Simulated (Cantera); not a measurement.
Cantera with NASA thermochemical tables; ideal gases at 1 bar, condensed phases pure. Values are per mole of reaction as written; species without (g) are pure solids or liquids, kept so even where they would boil at 1 bar.

2 Li(g) + H2O2(g) = 2 LiOH

```tsv
T (K)	ΔH° (kJ)	ΔS° (J/K)	ΔG° (kJ)	log10 K	condensed phases
498	-1146.8	-412.8	-941.2	98.72	LiOH(s)
648	-1140.8	-402.3	-880.1	70.94	LiOH(s)
798	-1090.5	-334.6	-823.5	53.91	LiOH(l)
948	-1079.7	-322.1	-774.3	42.66	LiOH(l)
1098	-1069.2	-311.8	-726.8	34.58	LiOH(l)
1248	-1059.0	-303.2	-680.7	28.49	LiOH(l)
1398	-1049.2	-295.7	-635.8	23.75	LiOH(l)
1548	-1039.7	-289.3	-591.9	19.97	LiOH(l)
1698	-1030.4	-283.5	-549.0	16.89	LiOH(l)
1848	___	___	___	___	LiOH(l)
1998	___	___	___	___	LiOH(l)
```

Some entries are withheld; supply them.


- 1848, ΔH° (kJ): -1021.3
- 1848, ΔS° (J/K): -278.4
- 1848, ΔG° (kJ): -506.8
- 1848, log10 K: 14.33
- 1998, ΔH° (kJ): -1012.4
- 1998, ΔS° (J/K): -273.8
- 1998, ΔG° (kJ): -465.4
- 1998, log10 K: 12.17
